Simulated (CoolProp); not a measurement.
R1123 at 298.15 K and 1.48 MPa is throttled through a valve to 0.363 MPa with no heat exchange. Each further row changes one setting.

Values from CoolProp's reference Helmholtz-energy equation of state, Akasaka 2020.

```json
[
 {"case": "as stated", "temperature change (K)": "-17.9", "final density (kg/m³)": "13.5"},
 {"case": "outlet pressure 0.109 MPa", "temperature change (K)": "…", "final density (kg/m³)": "…"},
 {"case": "outlet pressure 0.472 MPa", "temperature change (K)": "…", "final density (kg/m³)": "…"}
]
```

Question: What belongs in the gaps?

Answer: 
- outlet pressure 0.109 MPa, temperature change (K): -22.1
- outlet pressure 0.109 MPa, final density (kg/m³): 3.96
- outlet pressure 0.472 MPa, temperature change (K): -16.1
- outlet pressure 0.472 MPa, final density (kg/m³): 17.7
